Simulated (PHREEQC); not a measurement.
Part of a PHREEQC output (ion-association model, wateq4f.dat) (species under 1e-09 mol/kgw left out):

```
Initial solution 1.

-----------------------------Solution composition------------------------------

	Elements           Molality       Moles

	B                 9.600e-03   9.600e-03
	Br                1.100e-02   1.100e-02
	C(4)              1.900e-03   1.900e-03
	F                 3.840e-02   3.840e-02
	Li                1.100e-02   1.100e-02
	N(-3)             3.800e-03   3.800e-03

----------------------------Description of solution----------------------------

                                       pH  =   2.316      Charge balance
                                       pe  =   4.000
                        Activity of water  =   0.999
                 Ionic strength (mol/kgw)  =   2.023e-02
                       Mass of water (kg)  =   1.000e+00
                 Total alkalinity (eq/kg)  =  -3.460e-02
                       Total CO2 (mol/kg)  =   1.900e-03
                       Temperature (°C)  =  20.00
                  Electrical balance (eq)  =  -1.862e-12
 Percent error, 100*(Cat-|An|)/(Cat+|An|)  =  -0.00
                               Iterations  =   8
                                  Total H  = 1.110423e+02
                                  Total O  = 5.551443e+01

----------------------------Distribution of species----------------------------

                                               Log       Log       Log    mole V
   Species          Molality    Activity  Molality  Activity     Gamma  cm³/mol

   H+              5.429e-03   4.831e-03    -2.265    -2.316    -0.051      0.00
   H2O             5.551e+01   9.992e-01     1.744    -0.000     0.000     18.05
B             9.600e-03
   BF4-            7.715e-03   6.651e-03    -2.113    -2.177    -0.064     (0)
   H3BO3           1.196e-03   1.201e-03    -2.922    -2.920     0.002     (0)
   BF3OH-          5.537e-04   4.774e-04    -3.257    -3.321    -0.064     (0)
   BF2(OH)2-       1.354e-04   1.168e-04    -3.868    -3.933    -0.064     (0)
   BF(OH)3-        3.695e-07   3.186e-07    -6.432    -6.497    -0.064     (0)
Br            1.100e-02
   Br-             1.100e-02   9.583e-03    -1.959    -2.019    -0.060     (0)
C(4)          1.900e-03
   CO2             1.900e-03   1.909e-03    -2.721    -2.719     0.002     (0)
   HCO3-           1.870e-07   1.639e-07    -6.728    -6.786    -0.057     (0)
F             3.840e-02
   BF4-            7.715e-03   6.651e-03    -2.113    -2.177    -0.064     (0)
   HF              4.636e-03   4.657e-03    -2.334    -2.332     0.002     (0)
   F-              8.102e-04   7.027e-04    -3.091    -3.153    -0.062     (0)
   BF3OH-          5.537e-04   4.774e-04    -3.257    -3.321    -0.064     (0)
   BF2(OH)2-       1.354e-04   1.168e-04    -3.868    -3.933    -0.064     (0)
   H2F2            6.723e-05   6.754e-05    -4.172    -4.170     0.002     (0)
   HF2-            1.388e-05   1.204e-05    -4.857    -4.919    -0.062     (0)
   BF(OH)3-        3.695e-07   3.186e-07    -6.432    -6.497    -0.064     (0)
Li            1.100e-02
   Li+             1.100e-02   9.665e-03    -1.959    -2.015    -0.056     (0)
N(-3)         3.800e-03
   NH4+            3.800e-03   3.310e-03    -2.420    -2.480    -0.060     (0)

------------------------------Saturation indices-------------------------------

  Phase               SI** log IAP   log K(293 K,   1 atm)

  CO2(g)           -1.31     -2.72   -1.41  CO2
  H2(g)           -12.63    -15.76   -3.13  H2
  H2O(g)           -1.64     -0.00    1.64  H2O
  NH3(g)          -11.44     -9.56    1.87  NH3
  O2(g)           -59.65    -62.50   -2.85  O2

**For a gas, SI = log10(fugacity). Fugacity = pressure * phi / 1 atm.
  For ideal gases, phi = 1.
```

Task: What share of the F does its main species hold, and what mean charge does dissolved F carry?

Result: BF4- holds 80 % of the F; over all its species the charge per F is -0.24.

This is a speciation only: nothing precipitates in the calculation. Species that the database lacks are ignored. Real BF4- forms and hydrolyses slowly; the run takes it at equilibrium. Rows of some solids may be left out of the saturation table. The pe isn't typed and stays at its default of 4, so the indices of metals, sulfur and redox gases mean little.
